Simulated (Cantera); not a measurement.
Source: NASA polynomial tables (part measured, part estimated), evaluated in Cantera. Values are per mole of reaction as written; species without (g) are pure solids or liquids, kept so even where they would boil at 1 bar. NbO: taken at fixed stoichiometry.

Nb + H₂O(g) = H₂(g) + NbO, with ΔH° = -177.8 kJ and ΔS° = -48.5 J/K at 300 K.

How far is the shortcut ΔG° ≈ ΔH°(300 K) − T·ΔS°(300 K) from the full temperature-dependent value at 1550, 1700, 1850, 2000, 2150, 2300, 2450, 2600, 2750, 2900 K?


| T (K) | shortcut (kJ) | full (kJ) | difference (kJ) | difference in log10 K | condensed phases |
|---|---|---|---|---|---|
| 1550 | -102.6 | -119.7 | 17.1 | -0.58 | Nb(s), NbO(s) |
| 1700 | -95.4 | -115.7 | 20.3 | -0.62 | Nb(s), NbO(s) |
| 1850 | -88.1 | -111.8 | 23.7 | -0.67 | Nb(s), NbO(s) |
| 2000 | -80.8 | -108.1 | 27.2 | -0.71 | Nb(s), NbO(s) |
| 2150 | -73.5 | -104.4 | 30.9 | -0.75 | Nb(s), NbO(s) |
| 2300 | -66.3 | -104.3 | 38.1 | -0.86 | Nb(s), NbO(l) |
| 2450 | -59.0 | -106.6 | 47.6 | -1.02 | Nb(s), NbO(l) |
| 2600 | -51.7 | -109.0 | 57.3 | -1.15 | Nb(s), NbO(l) |
| 2750 | -44.5 | -111.4 | 67.0 | -1.27 | Nb(s), NbO(l) |
| 2900 | -37.2 | -112.4 | 75.2 | -1.35 | Nb(l), NbO(l) |
The shortcut ignores heat capacities and the phase changes listed.
